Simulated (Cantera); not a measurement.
Source: NASA polynomial tables (part measured, part estimated), evaluated in Cantera. Values are per mole of reaction as written; species without (g) are pure solids or liquids, kept so even where they would boil at 1 bar.

2 O3(g) + 3 H2(g) + 6 Na = 6 NaOH(g), with ΔH° = -1470.2 kJ and ΔS° = 192.6 J/K at 300 K.

How far is the shortcut ΔG° ≈ ΔH°(300 K) − T·ΔS°(300 K) from the full temperature-dependent value at 525, 625, 725, 825, 925, 1025, 1125, 1225, 1325, 1425 K?


| T (K) | shortcut (kJ) | full (kJ) | difference (kJ) | difference in log10 K | condensed phases |
|---|---|---|---|---|---|
| 525 | -1571.3 | -1561.1 | -10.2 | 1.02 | Na(l) |
| 625 | -1590.6 | -1572.6 | -18.0 | 1.51 | Na(l) |
| 725 | -1609.9 | -1583.2 | -26.7 | 1.92 | Na(l) |
| 825 | -1629.1 | -1593.2 | -36.0 | 2.28 | Na(l) |
| 925 | -1648.4 | -1602.5 | -45.9 | 2.59 | Na(l) |
| 1025 | -1667.7 | -1611.3 | -56.3 | 2.87 | Na(l) |
| 1125 | -1686.9 | -1619.7 | -67.2 | 3.12 | Na(l) |
| 1225 | -1706.2 | -1627.7 | -78.5 | 3.35 | Na(l) |
| 1325 | -1725.5 | -1635.2 | -90.2 | 3.56 | Na(l) |
| 1425 | -1744.7 | -1642.4 | -102.3 | 3.75 | Na(l) |
The shortcut ignores heat capacities and the phase changes listed.
